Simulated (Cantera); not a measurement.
Source: NASA polynomial tables (part measured, part estimated), evaluated in Cantera. Values are per mole of reaction as written; species without (g) are pure solids or liquids, kept so even where they would boil at 1 bar.

K + SO3(g) + KOH(g) = K2SO4 + H(g)

| T (K) | ΔH° (kJ) | ΔS° (J/K) | ΔG° (kJ) | log10 K |
|---|---|---|---|---|
| 625 | [?] | [?] | [?] | [?] |
| 725 | -577.8 | -243.5 | -401.2 | 28.91 |
| 825 | -571.6 | -235.6 | -377.3 | 23.89 |
| 925 | -557.7 | -219.4 | -354.7 | 20.03 |
| 1025 | [?] | [?] | [?] | [?] |
| 1125 | [?] | [?] | [?] | [?] |
| 1225 | [?] | [?] | [?] | [?] |
| 1325 | -532.8 | -197.3 | -271.4 | 10.70 |

Task: Complete the blanks.

Result: 
- 625, ΔH° (kJ): -582.9
- 625, ΔS° (J/K): -251.0
- 625, ΔG° (kJ): -426.0
- 625, log10 K: 35.60
- 1025, ΔH° (kJ): -552.3
- 1025, ΔS° (J/K): -213.9
- 1025, ΔG° (kJ): -333.1
- 1025, log10 K: 16.97
- 1125, ΔH° (kJ): -546.3
- 1125, ΔS° (J/K): -208.3
- 1125, ΔG° (kJ): -312.0
- 1125, log10 K: 14.48
- 1225, ΔH° (kJ): -539.9
- 1225, ΔS° (J/K): -202.8
- 1225, ΔG° (kJ): -291.4
- 1225, log10 K: 12.43
